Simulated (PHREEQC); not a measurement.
## City or well water: an equilibrium model

Model water analysis in mg/L, 20 °C, pH 7.08, pe 10.8:

| constituent | mg/L |
|---|---|
| Na | 16.8 |
| K | 0.0136 |
| Ca | 4.22 |
| Mg | 1.68 |
| Cl | 23.8 |
| S(6) as SO4 | 2.08 |
| Alkalinity as HCO3 | 24.4 |
| Li | 0.021 |
| Sr | 1.29 |
| B | 0.206 |
| Zn | 0.168 |
| O(0) (dissolved oxygen) | 0.0186 |
| Ba | 2.75 |

Valence states are taken as typed.

All values are PHREEQC results (ion-association model, phreeqc.dat), not measurements.

```
Property                        Value
--------------------  ---------------
ionic strength        0.00136 mol/kgw
specific conductance        114 µS/cm
charge-balance error            1.9 %
```

| species | molality | activity | log γ |
|---|---|---|---|
| Na+ | 0.000731 | 0.000701 | -0.018 |
| Cl- | 0.000671 | 0.000644 | -0.018 |
| HCO3- | 0.000398 | 0.000382 | -0.018 |
| Ca+2 | 0.000105 | 8.90e-5 | -0.070 |
| CO2 | 7.66e-5 | 7.66e-5 | 0.000 |
| Mg+2 | 6.86e-5 | 5.84e-5 | -0.070 |
| SO4-2 | 2.09e-5 | 1.78e-5 | -0.071 |
| Ba+2 | 1.98e-5 | 1.68e-5 | -0.071 |
| H3BO3 | 1.89e-5 | 1.89e-5 | 0.000 |
| Sr+2 | 1.46e-5 | 1.24e-5 | -0.070 |
| Li+ | 3.03e-6 | 2.91e-6 | -0.017 |

No solid was allowed to form. Saturation is exceeded, for instance for Barite; the values hold only as long as no solid forms. Species that the database lacks are ignored.
